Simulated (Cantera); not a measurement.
## Equilibrium for oxide etching and cleaning by halides: CuO + HF + O₂

Charge: 1 mol CuO, a varied amount of HF, 8.7 mol O₂, held at 7.50 Torr.

These are equilibrium values from Cantera (NASA tables, ideal gas, pure condensed phases), not measurements of a reactor. Candidate condensed phases: Cu, CuF₂, CuO, Cu(OH)₂, Cu₂O, H₂O; 27 gas species. Rates play no part.

Q: Map the stable condensed phases over T = 750, 850, 950, 1050, 1150, 1250, 1350, 1450, 1550 °C and n(HF) in mol = 3.6, 8.1, 13, 17, 22, 26, 30, 35, 39, 44, 48.

A: 
```
T in °C \ n(HF) in mol
         3.6 8.1  13  17  22  26  30  35  39  44  48
   1550    A   A   A   A   A   A   A   A   A   A   A
   1450    A   A   A   A   A   A   A   A   A   A   A
   1350    B   A   A   A   A   A   A   A   A   A   A
   1250    B   B   B   A   A   A   A   A   A   A   A
   1150    B   B   B   B   B   B   B   A   A   A   A
   1050    B   B   B   B   B   B   B   B   B   B   B
    950    B   B   B   B   B   B   B   B   B   B   B
    850    C   C   B   B   B   B   B   B   B   B   B
    750    C   C   C   C   C   C   C   C   C   C   C
```
A: gas only; B: Cu₂O; C: CuO.
